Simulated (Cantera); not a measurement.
Thermodynamics of titanium nitride, carbide and oxide coatings, feed Ti(OiPr)₄ + N₂

Input: 1 mol Ti(OiPr)₄, 14 mol N₂, at 0.100 bar.

Method: chemical equilibrium by Gibbs-energy minimisation in Cantera with the NASA 1993 tables (ideal gas, pure condensed phases). Candidate condensed phases: C, C₆H₆, C₇H₈, C₈H₁₈, H₂O, Ti, TiC, TiN, TiO, TiO₂, Ti₂O₃, Ti₃O₅, Ti₄O₇; 139 gas species. The feed counts by its element totals alone. TiN, TiC: taken at fixed stoichiometry. Condensed phases not in the tables: solid solutions among these carbides, nitrides and lower oxides. The numbers say what is thermodynamically allowed, not how fast it happens.

| T (K) | x N₂ | x H₂ | x CO | x HCN | x H | n C(graphite) | n TiO₂(rutile) | n TiN(s) | n TiC(s) |
|---|---|---|---|---|---|---|---|---|---|
| 1050 | 0.468 | 0.465 | 0.0660 | 5.18e-6 | 1.75e-8 | 9.98 | 1.00 | 0 | 0 |
| 1200 | 0.429 | 0.444 | 0.127 | 3.25e-5 | 4.16e-7 | 7.99 | 0 | 1.00 | 0 |
| 1350 | 0.429 | 0.444 | 0.127 | 0.000142 | 5.02e-6 | 7.99 | 0 | 1.00 | 0 |
| 1500 | 0.428 | 0.444 | 0.127 | 0.000461 | 3.71e-5 | 7.98 | 0 | 1.00 | 0 |
| 1650 | 0.437 | 0.437 | 0.125 | 0.00121 | 0.000190 | 6.96 | 0 | 0 | 1.00 |
| 1800 | 0.436 | 0.435 | 0.125 | 0.00268 | 0.000747 | 6.91 | 0 | 0 | 1.00 |
| 1950 | 0.434 | 0.433 | 0.125 | 0.00522 | 0.00238 | 6.81 | 0 | 0 | 1.00 |
| 2100 | 0.431 | 0.427 | 0.125 | 0.00921 | 0.00644 | 6.64 | 0 | 0 | 1.000 |
x: gas mole fraction; n: condensed amount in mol.

At 1050 K the condensed part is C(graphite) + TiO₂(rutile). From 1200 K to 1500 K the condensed part is C(graphite) + TiN(s). From 1650 K to 2100 K the condensed part is C(graphite) + TiC(s).
